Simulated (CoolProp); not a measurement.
A simple Rankine cycle with isopentane: condensing at 296.15 K, boiler at 2.22 MPa, turbine inlet 435.6 K, turbine efficiency 0.65, pump efficiency 0.8, no recuperator. Each further row changes one setting.

Values from CoolProp's reference Helmholtz-energy equation of state, Lemmon 2006. It is a short technical equation, of lower accuracy than the large ones.

| case | thermal efficiency (%) | net work (kJ/kg) | heat in (kJ/kg) | turbine exit temperature (K) | volume ratio over the turbine |
|---|---|---|---|---|---|
| as stated | 14.0 | 77.0 | 551 | 365.7 | 35.1 |
| turbine inlet 455.6 K | 13.9 | 85.1 | 613 | 391.8 | 31.3 |
| condensing temperature 288.15 K | 14.8 | 84.4 | 569 | 361.6 | 46.8 |
| boiler pressure 1.55 MPa | 13.0 | 75.5 | 583 | 382.1 | 20.3 |
| turbine efficiency 0.55 | 11.7 | 64.5 | 551 | 372.0 | 35.7 |
